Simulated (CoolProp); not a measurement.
A simple Rankine cycle with 1-butene: condensing at 309.15 K, boiler at 1.22 MPa, turbine inlet 394.2 K, turbine efficiency 0.8, pump efficiency 0.8, no recuperator. Each further row changes one setting.

Computed with CoolProp (reference Helmholtz-energy equation of state, Lemmon 2005). It is a short technical equation, of lower accuracy than the large ones.

| case | thermal efficiency (%) | net work (kJ/kg) | heat in (kJ/kg) | turbine exit temperature (K) | volume ratio over the turbine |
|---|---|---|---|---|---|
| as stated | 8.7 | 41.8 | 482 | 360.9 | 3.00 |
| turbine inlet 414.2 K | 8.6 | 45.1 | 525 | 381.8 | 2.96 |
| condensing temperature 301.15 K | 10.1 | 50.7 | ? | 354.7 | 3.75 |
| boiler pressure 0.854 MPa | ? | 29.8 | 492 | 372.8 | 2.07 |
| turbine efficiency 0.7 | ? | 36.4 | 482 | 363.9 | 3.03 |

Fill in the missing entries.


- condensing temperature 301.15 K, heat in (kJ/kg): 501
- boiler pressure 0.854 MPa, thermal efficiency (%): 6.0
- turbine efficiency 0.7, thermal efficiency (%): 7.5
